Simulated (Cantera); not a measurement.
Feed: 1 mol Si3N4, a varied amount of CO2, 32 mol H2, held at 1.60e-5 bar.

Cantera equilibrium calculation (NASA polynomials, part measured and part estimated; ideal gas, pure solids and liquids). Candidate condensed phases: C, C6H6, C7H8, C8H18, H2O, Si, SiC, SiO2, Si2N2O, Si3N4; 151 gas species. Mutual solubility and eutectic melting of coexisting phases are not modelled. The tables hold silica as quartz up to 1696 K and as liquid above; real silica turns to tridymite and cristobalite and melts near 1996 K. Kinetics and transport are ignored.

### Question
What condenses at these points (T in K, n(CO2) in mol): (1100, 1.1); (1800, 1.1); (1400, 0.38); (1300, 1.4); (1100, 0.38); (1200, 0.9); (1600, 1.1); (1300, 0.38)?

### Answer
```tsv
T (K)	n(CO2) in mol	condensed phases	Si condensed (%)
1100	1.1	C + Si2N2O	100.0
1800	1.1	gas only	0.0
1400	0.38	Si + SiC	75.1
1300	1.4	SiC + Si2N2O	92.5
1100	0.38	SiC + Si2N2O + Si3N4	100.0
1200	0.9	SiC + Si2N2O	99.9
1600	1.1	SiC	29.4
1300	0.38	Si + SiC + Si2N2O + Si3N4	99.8
```
